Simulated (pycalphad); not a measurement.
Source of the numbers: pycalphad with the COST 507 light-alloy database (1999); pressure 1 atm. No gas phase is included, though pure Mg would boil below 1377 °C. The database dates from 1999; later assessments differ in places, in temperatures and in the compounds included. Kinetics are ignored, which matters at the lower temperatures.

Molar enthalpy of Mg-2.41Cu-1.75Si (at.%) in equilibrium (SER reference):

```json
[
 {"T (°C)": "1377", "H (kJ/mol)": "50.04", "phases": "liquid"},
 {"T (°C)": "1297", "H (kJ/mol)": "47.31", "phases": "liquid"},
 {"T (°C)": "1217", "H (kJ/mol)": "44.58", "phases": "liquid"},
 {"T (°C)": "1137", "H (kJ/mol)": "41.85", "phases": "liquid"},
 {"T (°C)": "1057", "H (kJ/mol)": "39.12", "phases": "liquid"},
 {"T (°C)": "977", "H (kJ/mol)": "36.40", "phases": "liquid"},
 {"T (°C)": "897", "H (kJ/mol)": "33.67", "phases": "liquid"},
 {"T (°C)": "817", "H (kJ/mol)": "30.95", "phases": "liquid"},
 {"T (°C)": "737", "H (kJ/mol)": "28.22", "phases": "liquid"},
 {"T (°C)": "697", "H (kJ/mol)": "26.86", "phases": "liquid"},
 {"T (°C)": "657", "H (kJ/mol)": "25.50", "phases": "liquid"},
 {"T (°C)": "577", "H (kJ/mol)": "16.53", "phases": "hcp + liquid + MG2SI"},
 {"T (°C)": "497", "H (kJ/mol)": "12.64", "phases": "hcp + liquid + MG2SI"},
 {"T (°C)": "457", "H (kJ/mol)": "9.89", "phases": "hcp + CUMG2 + MG2SI"},
 {"T (°C)": "417", "H (kJ/mol)": "8.72", "phases": "hcp + CUMG2 + MG2SI"},
 {"T (°C)": "337", "H (kJ/mol)": "6.43", "phases": "hcp + CUMG2 + MG2SI"},
 {"T (°C)": "257", "H (kJ/mol)": "4.21", "phases": "hcp + CUMG2 + MG2SI"},
 {"T (°C)": "177", "H (kJ/mol)": "2.06", "phases": "hcp + CUMG2 + MG2SI"},
 {"T (°C)": "97", "H (kJ/mol)": "-0.02", "phases": "hcp + CUMG2 + MG2SI"}
]
```

Cooling from 657 °C to 457 °C, across the freezing range, releases 15.6 kJ/mol, or 617 J/g. The slope is 34 J/(mol K) in the liquid and 29 J/(mol K) just below the solidus, where it includes any heat of precipitation. Liquidus 637 °C, solidus 478 °C. Changes were sought between steps of 40 K, so a narrower field can be missed.

Database names, with the compositions (at.%) that they take in these runs: MG2SI: Mg 67 Si 33; CUMG2: Mg 67 Cu 33.
